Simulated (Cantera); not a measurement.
A perfectly stirred reactor is fed with C2H4 : O2 : N2 = 1 : 2 : 7.52 (molar parts), at 270 Torr; it is adiabatic with a 325 K inlet, and is followed from long to short residence time, starting on the burning branch (τ in s: 0.18, 0.078, 0.033, 0.014, 0.006, 0.0025, 0.0011, 0.00046, 0.0002, 8.3e-05, 3.5e-05, 1.5e-05, 6.3e-06).

Computed with Cantera and GRI-Mech 3.0 (53 species, 325 reactions). GRI-Mech 3.0 was tuned for natural gas; its chemistry of ethylene as a main component is partial and can be far from experiment.

What does this change do: inlet temperature 325 to 475 K?


| quantity | before | after |
|---|---|---|
| blow-out, bracketed by the residence times tried | burning at 0.200 ms, out at 83.0 µs | burning at 83.0 µs, out at 35.0 µs |
| x(C2H4) at τ = 0.180 s | 2.04e-6 | 1.43e-6 |
| x(O2) at τ = 0.180 s | 0.000132 | 0.000183 |
| x(HO2) at τ = 0.180 s | 2.45e-8 | 3.70e-8 |
| x(OH) at τ = 0.180 s | 0.00153 | 0.00207 |
| x(NO2) at τ = 0.180 s | 2.41e-9 | 4.91e-9 |
| x(C2H4) at τ = 1.10 ms | 0.000155 | 0.000115 |
| x(O2) at τ = 1.10 ms | 0.00273 | 0.00261 |
| x(HO2) at τ = 1.10 ms | 4.13e-7 | 3.67e-7 |
| x(OH) at τ = 1.10 ms | 0.00344 | 0.00437 |
| x(NO2) at τ = 1.10 ms | 2.22e-9 | 3.88e-9 |

What does this change do: C2H4 1 to 1.5 parts?


```json
[
 {"quantity": "blow-out, bracketed by the residence times tried", "before": "burning at 0.200 ms, out at 83.0 µs", "after": "burning at 0.460 ms, out at 0.200 ms"},
 {"quantity": "x(C2H4) at τ = 0.180 s", "before": "2.04e-6", "after": "9.31e-5"},
 {"quantity": "x(O2) at τ = 0.180 s", "before": "0.000132", "after": "0.000316"},
 {"quantity": "x(HO2) at τ = 0.180 s", "before": "2.45e-8", "after": "3.06e-8"},
 {"quantity": "x(OH) at τ = 0.180 s", "before": "0.00153", "after": "3.29e-5"},
 {"quantity": "x(NO2) at τ = 0.180 s", "before": "2.41e-9", "after": "1.52e-11"},
 {"quantity": "x(C2H4) at τ = 1.10 ms", "before": "0.000155", "after": "0.00316"},
 {"quantity": "x(O2) at τ = 1.10 ms", "before": "0.00273", "after": "0.0102"},
 {"quantity": "x(HO2) at τ = 1.10 ms", "before": "4.13e-7", "after": "5.14e-6"},
 {"quantity": "x(OH) at τ = 1.10 ms", "before": "0.00344", "after": "0.000228"},
 {"quantity": "x(NO2) at τ = 1.10 ms", "before": "2.22e-9", "after": "1.91e-10"}
]
```
